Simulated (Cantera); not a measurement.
# Reactions in the system H-N-O-Sr

Source: NASA polynomial tables (part measured, part estimated), evaluated in Cantera. Values are per mole of reaction as written; species without (g) are pure solids or liquids, kept so even where they would boil at 1 bar.

2 NH3(g) + 4 SrO ⇌ 2 NO2(g) + 3 H2(g) + 4 Sr

```tsv
T (K)	ΔH° (kJ)	ΔS° (J/K)	ΔG° (kJ)	log10 K
300	2528.5	484.8	2383.0	-414.91
725	2530.1	489.5	2175.2	-156.72
775	2529.8	489.1	2150.7	-144.96
825	2532.8	492.8	2126.3	-134.62
875	2532.2	492.0	2101.7	-125.46
925	2531.5	491.3	2077.1	-117.29
975	2530.7	490.4	2052.5	-109.96
1025	2529.8	489.5	2028.0	-103.35
```
